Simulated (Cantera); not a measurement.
Feed: 1 mol acetone, 3 mol H2, 10 mol N2, at 1675 K and 1 atm.

Method: chemical equilibrium by Gibbs-energy minimisation in Cantera with the NASA 1993 tables (ideal gas, pure condensed phases). Candidate condensed phases: C, C6H6, C7H8, C8H18, H2O; 136 gas species. The feed counts by its element totals alone. Rates play no part.

Base state: N2 0.588, H2 0.352, CO 0.0588, HCN 0.00145, CH4 0.000151, H 6.84e-5, HNC 4.07e-5, C2H2 (acetylene) 2.04e-5 (mole fractions); condensed: C(graphite).

Question: What changes in the equilibrium state with this change: acetone replaced by C?

Answer: 
```csv
species,before,after
N2,0.588,0.769
H2,0.352,0.230
HCN,0.00145,0.00134
CO,0.0588,0
H2O,1.17e-5,0
CH4,0.000151,6.45e-5
C2H2 (acetylene),2.04e-5,1.34e-5
H,6.84e-5,5.53e-5
HNC,4.07e-5,3.76e-5
"C(graphite), mol",1.97,0.981
```

Question: What changes in the equilibrium state with this change: acetone replaced by C2H5OH?

Answer: 
```tsv
species	before	after
N2	0.588	0.588
H2	0.352	0.352
CO	0.0588	0.0588
H2O	1.17e-5	1.17e-5
HCN	0.00145	0.00145
HNC	4.07e-5	4.07e-5
C2H2 (acetylene)	2.04e-5	2.04e-5
H	6.84e-5	6.84e-5
CH4	0.000151	0.000151
C(graphite), mol	1.97	0.972
```
